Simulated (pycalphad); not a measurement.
# Effect of Si content in Ti-Si

Computed with pycalphad from the COST 507 light-alloy database (1999), at 1 atm. The data set is of 1999 and partly superseded. Amounts are mole fractions of atoms. Kinetics are ignored, which matters at the lower temperatures.

Q: One of these alloys has its liquidus at 2077 °C, its solidus at 1340 °C, and holds SI3TI5 0.61, SITI3 0.39 at 452 °C. Which?
(A) Ti-32.62Si (at.%)
(B) Ti-21.75Si (at.%)
(C) Ti-10.87Si (at.%)
(D) Ti-43.5Si (at.%)

A: A, Ti-32.62Si (at.%). The others: Ti-10.87Si (at.%), liquidus 1424, solidus 1340; Ti-21.75Si (at.%), liquidus 1738, solidus 1340; Ti-43.5Si (at.%), liquidus 2067, solidus 1919

Database names, with the compositions (at.%) that they take in these runs: SI3TI5: Ti 60-64 Si 36-40; SITI3: Ti 75 Si 25.
